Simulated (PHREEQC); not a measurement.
PHREEQC input (ion-association model, phreeqc.dat):

```
SOLUTION 1
  temp 25
  units mmol/kgw
  pH 7 charge
  Cl 10
  Ca 2.3
  S(6) 5.1
  Mn(2) 5.1
END
```

Output:

```
Initial solution 1.

-----------------------------Solution composition------------------------------

	Elements           Molality       Moles

	Ca                2.300e-03   2.300e-03
	Cl                1.000e-02   1.000e-02
	Mn(2)             5.100e-03   5.100e-03
	S(6)              5.100e-03   5.100e-03

----------------------------Description of solution----------------------------

                                       pH  =   2.395      Charge balance
                                       pe  =   4.000
    Specific Conductance (µS/cm,  25°C)  = 3114
                        Density (g/cm³)  =   0.99810
                               Volume (L)  =   1.00313
                        Activity of water  =   1.000
                 Ionic strength (mol/kgw)  =   2.657e-02
                       Mass of water (kg)  =   1.000e+00
                 Total alkalinity (eq/kg)  =  -5.400e-03
                       Temperature (°C)  =  25.00
                  Electrical balance (eq)  =   2.784e-16
 Percent error, 100*(Cat-|An|)/(Cat+|An|)  =   0.00
                               Iterations  =   9
                                  Total H  = 1.110178e+02
                                  Total O  = 5.552662e+01

----------------------------Distribution of species----------------------------

                                               Log       Log       Log    mole V
   Species          Molality    Activity  Molality  Activity     Gamma  cm³/mol

   H+              4.587e-03   4.032e-03    -2.338    -2.395    -0.056      0.00
   OH-             2.948e-12   2.509e-12   -11.530   -11.600    -0.070     -3.96
   H2O             5.551e+01   9.996e-01     1.744    -0.000     0.000     18.07
Ca            2.300e-03
   Ca+2            1.955e-03   1.080e-03    -2.709    -2.967    -0.258    -17.76
   CaSO4           3.344e-04   3.364e-04    -3.476    -3.473     0.003      7.50
   CaHSO4+         1.041e-05   8.915e-06    -4.982    -5.050    -0.067     (0)
   CaOH+           5.188e-14   4.442e-14   -13.285   -13.352    -0.067     (0)
Cl            1.000e-02
   Cl-             9.904e-03   8.446e-03    -2.004    -2.073    -0.069     18.20
   MnCl+           9.559e-05   8.219e-05    -4.020    -4.085    -0.066     -3.00
   MnCl2           3.012e-07   3.030e-07    -6.521    -6.519     0.003     85.89
   MnCl3-          8.198e-10   7.049e-10    -9.086    -9.152    -0.066     43.54
H(0)          2.287e-16
   H2              1.144e-16   1.151e-16   -15.942   -15.939     0.003     28.61
Mn(2)         5.100e-03
   Mn+2            4.264e-03   2.389e-03    -2.370    -2.622    -0.252    -19.20
   MnSO4           7.398e-04   7.443e-04    -3.131    -3.128     0.003     22.54
   MnCl+           9.559e-05   8.219e-05    -4.020    -4.085    -0.066     -3.00
   MnCl2           3.012e-07   3.030e-07    -6.521    -6.519     0.003     85.89
   MnCl3-          8.198e-10   7.049e-10    -9.086    -9.152    -0.066     43.54
   MnOH+           1.770e-11   1.522e-11   -10.752   -10.817    -0.066     (0)
   Mn(OH)3-        6.711e-31   5.770e-31   -30.173   -30.239    -0.066     (0)
O(0)          0.000e+00
   O2              0.000e+00   0.000e+00   -60.505   -60.502     0.003     30.40
S(6)          5.100e-03
   SO4-2           3.213e-03   1.752e-03    -2.493    -2.756    -0.263     15.01
   HSO4-           8.021e-04   6.868e-04    -3.096    -3.163    -0.067     40.40
   MnSO4           7.398e-04   7.443e-04    -3.131    -3.128     0.003     22.54
   CaSO4           3.344e-04   3.364e-04    -3.476    -3.473     0.003      7.50
   CaHSO4+         1.041e-05   8.915e-06    -4.982    -5.050    -0.067     (0)

------------------------------Saturation indices-------------------------------

  Phase               SI** log IAP   log K(298 K,   1 atm)

  Gypsum           -1.14     -5.72   -4.58  CaSO4:2H2O
  H2(g)           -12.84    -15.94   -3.10  H2
  H2O(g)           -1.50     -0.00    1.50  H2O
  Hausmannite     -41.74     19.29   61.03  Mn3O4
  Manganite       -16.78      8.56   25.34  MnOOH
  O2(g)           -57.61    -60.50   -2.89  O2
  Pyrochroite     -13.03      2.17   15.20  Mn(OH)2
  Pyrolusite      -26.42     14.96   41.38  MnO2:H2O

**For a gas, SI = log10(fugacity). Fugacity = pressure * phi / 1 atm.
  For ideal gases, phi = 1.
```

No solid was allowed to form. Species that the database lacks are ignored. Rows of some solids may be left out of the saturation table. The pe isn't typed and stays at its default of 4, so the indices of metals, sulfur and redox gases mean little.
